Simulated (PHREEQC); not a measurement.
PHREEQC input (ion-association model, phreeqc.dat):

```
SOLUTION 1
  temp 25
  units mmol/kgw
  pH 7 charge
  Cl 36
  Na 1.8
  Ca 17.1
END
```

Output (species under 1e-10 mol/kgw left out):

```
Initial solution 1.

-----------------------------Solution composition------------------------------

	Elements           Molality       Moles

	Ca                1.710e-02   1.710e-02
	Cl                3.600e-02   3.600e-02
	Na                1.800e-03   1.800e-03

----------------------------Description of solution----------------------------

                                       pH  =   6.960      Charge balance
                                       pe  =   4.000
    Specific Conductance (µS/cm,  25°C)  = 3991
                        Density (g/cm³)  =   0.99869
                               Volume (L)  =   1.00332
                        Activity of water  =   0.999
                 Ionic strength (mol/kgw)  =   5.310e-02
                       Mass of water (kg)  =   1.000e+00
                 Total alkalinity (eq/kg)  =  -3.123e-18
                       Temperature (°C)  =  25.00
                  Electrical balance (eq)  =  -7.282e-17
 Percent error, 100*(Cat-|An|)/(Cat+|An|)  =  -0.00
                               Iterations  =   4
                                  Total H  = 1.110124e+02
                                  Total O  = 5.550622e+01

----------------------------Distribution of species----------------------------

                                               Log       Log       Log    mole V
   Species          Molality    Activity  Molality  Activity     Gamma  cm³/mol

   H+              1.289e-07   1.097e-07    -6.890    -6.960    -0.070      0.00
   OH-             1.142e-07   9.217e-08    -6.942    -7.035    -0.093     -3.86
   H2O             5.551e+01   9.991e-01     1.744    -0.000     0.000     18.07
Ca            1.710e-02
   Ca+2            1.710e-02   7.957e-03    -1.767    -2.099    -0.332    -17.61
   CaOH+           1.471e-08   1.202e-08    -7.833    -7.920    -0.087     (0)
Cl            3.600e-02
   Cl-             3.600e-02   2.917e-02    -1.444    -1.535    -0.091     18.26
Na            1.800e-03
   Na+             1.800e-03   1.479e-03    -2.745    -2.830    -0.085     -1.20

------------------------------Saturation indices-------------------------------

  Phase               SI** log IAP   log K(298 K,   1 atm)

  H2(g)           -21.97    -25.07   -3.10  H2
  H2O(g)           -1.50     -0.00    1.50  H2O
  Halite           -5.94     -4.37    1.57  NaCl
  O2(g)           -39.35    -42.24   -2.89  O2

**For a gas, SI = log10(fugacity). Fugacity = pressure * phi / 1 atm.
  For ideal gases, phi = 1.
```

Precipitation was switched off in this run. Rows of some solids may be left out of the saturation table. The pe isn't typed and stays at its default of 4, so the indices of metals, sulfur and redox gases mean little.
